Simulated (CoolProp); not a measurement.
A single-stage vapour-compression cycle with the fluid: evaporating at 300.15 K (dew point), condensing at 357.15 K (bubble point), superheat 8 K, subcooling 0 K, compressor efficiency 0.65, no pressure losses. The same conditions are run with several fluids, on thermodynamics alone (safety and materials aside).

Computed with CoolProp (reference Helmholtz-energy equation of state of each fluid (isopentane: Lemmon 2006; isohexane: Lemmon 2006; cis-2-butene: Lemmon 2005; 1,2-dichloroethane: Thol 2015; benzene: Thol 2012; R141b: Lemmon 2006)).

Question: Rank isopentane, isohexane, cis-2-butene, 1,2-dichloroethane, benzene, R141b by cooling COP, highest first.

Answer: 1,2-dichloroethane (2.96), benzene (2.92), R141b (2.77), cis-2-butene (2.61), isohexane (2.57), isopentane (2.52)

```tsv
fluid	pressure ratio	discharge temperature (K)	refrigerating effect (kJ/kg)	volumetric capacity (kJ/m³)
isopentane	5.11	362.7	218	629
isohexane	6.66	359.8	223	235
cis-2-butene	4.46	381.6	265	1410
1,2-dichloroethane	8.90	418.0	284	128
benzene	8.21	400.9	337	144
R141b	5.51	385.6	163	649
```
